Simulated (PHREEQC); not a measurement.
Solution (25 °C): 140 mmol/kgw ZnSO4, 5.3 mmol/kgw NaOH and 9.6 mmol/kgw MnSO4. Closed to the air; pH follows from the charge balance.

All values are PHREEQC results (ion-association model, wateq4f.dat), not measurements.

### Question
Give the saturation index SI = log(IAP/K) of Zincite(c) (ZnO), Pyrochroite (Mn(OH)2), Goslarite (ZnSO4:7H2O), Zn4(OH)6SO4 (Zn4(OH)6SO4), Zn(OH)2-a (Zn(OH)2), Mirabilite (Na2SO4:10H2O), before anything precipitates. Which could form?

### Answer
Zincite(c) +2.97; Pyrochroite -2.12; Goslarite -1.67; Zn4(OH)6SO4 +10.30; Zn(OH)2-a +1.66; Mirabilite -5.67. Supersaturated: Zincite(c), Zn4(OH)6SO4, Zn(OH)2-a. (pH 7.92.)
